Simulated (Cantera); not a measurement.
A perfectly stirred reactor is fed with 10.3 % CH3OH, 18.8 % O2, 70.9 % N2, equivalence ratio 0.82, at 1000000 Pa; it is adiabatic with a 475 K inlet, and is followed from long to short residence time, starting on the burning branch (τ in s: 0.021, 0.0096, 0.0043, 0.002, 0.00089, 0.0004, 0.00018, 8.3e-05, 3.8e-05, 1.7e-05).

Cantera simulation using GRI-Mech 3.0 (53 species, 325 reactions); the numbers are that mechanism's predictions, not measurements. GRI-Mech 3.0 was tuned for natural gas; its chemistry of methanol as a main component is partial and can be far from experiment.

x: mole fraction; the columns are a selection and need not sum to one.

```json
[
 {"τ (s)": "0.021", "T (K)": "2182", "x CH3OH": "9.81e-7", "x O2": "0.0320", "x C2H6": "<1e-12", "x CH2O": "9.37e-7", "x CO2": "0.0967", "x C2H2": "6.38e-12", "x H2O2": "3.74e-7"},
 {"τ (s)": "0.0096", "T (K)": "2181", "x CH3OH": "2.05e-6", "x O2": "0.0323", "x C2H6": "<1e-12", "x CH2O": "1.96e-6", "x CO2": "0.0965", "x C2H2": "2.29e-11", "x H2O2": "3.96e-7"},
 {"τ (s)": "0.0043", "T (K)": "2177", "x CH3OH": "4.22e-6", "x O2": "0.0325", "x C2H6": "1.95e-12", "x CH2O": "4.04e-6", "x CO2": "0.0960", "x C2H2": "6.80e-11", "x H2O2": "4.37e-7"},
 {"τ (s)": "0.0020", "T (K)": "2169", "x CH3OH": "8.05e-6", "x O2": "0.0329", "x C2H6": "4.68e-12", "x CH2O": "7.71e-6", "x CO2": "0.0952", "x C2H2": "1.46e-10", "x H2O2": "5.09e-7"},
 {"τ (s)": "0.00089", "T (K)": "2156", "x CH3OH": "…", "x O2": "0.0336", "x C2H6": "9.36e-12", "x CH2O": "…", "x CO2": "0.0939", "x C2H2": "2.46e-10", "x H2O2": "…"},
 {"τ (s)": "0.00040", "T (K)": "2135", "x CH3OH": "2.77e-5", "x O2": "0.0347", "x C2H6": "1.67e-11", "x CH2O": "2.67e-5", "x CO2": "0.0917", "x C2H2": "3.53e-10", "x H2O2": "8.40e-7"},
 {"τ (s)": "0.00018", "T (K)": "2103", "x CH3OH": "4.98e-5", "x O2": "0.0363", "x C2H6": "3.45e-11", "x CH2O": "4.82e-5", "x CO2": "0.0884", "x C2H2": "5.40e-10", "x H2O2": "1.14e-6"},
 {"τ (s)": "8.3e-5", "T (K)": "2059", "x CH3OH": "…", "x O2": "0.0388", "x C2H6": "1.02e-10", "x CH2O": "…", "x CO2": "0.0836", "x C2H2": "…", "x H2O2": "…"},
 {"τ (s)": "3.8e-5", "T (K)": "1995", "x CH3OH": "0.000174", "x O2": "0.0429", "x C2H6": "5.06e-10", "x CH2O": "0.000164", "x CO2": "0.0762", "x C2H2": "3.41e-9", "x H2O2": "2.20e-6"},
 {"τ (s)": "1.7e-5", "T (K)": "1869", "x CH3OH": "0.000499", "x O2": "0.0526", "x C2H6": "6.45e-9", "x CH2O": "0.000442", "x CO2": "0.0596", "x C2H2": "1.75e-8", "x H2O2": "4.10e-6"}
]
```

### Question
Complete the blanks.

### Answer

- 0.00089, x CH3OH: 1.52e-5
- 0.00089, x CH2O: 1.46e-5
- 0.00089, x H2O2: 6.39e-7
- 8.3e-5, x CH3OH: 8.95e-5
- 8.3e-5, x CH2O: 8.62e-5
- 8.3e-5, x C2H2: 1.11e-9
- 8.3e-5, x H2O2: 1.55e-6
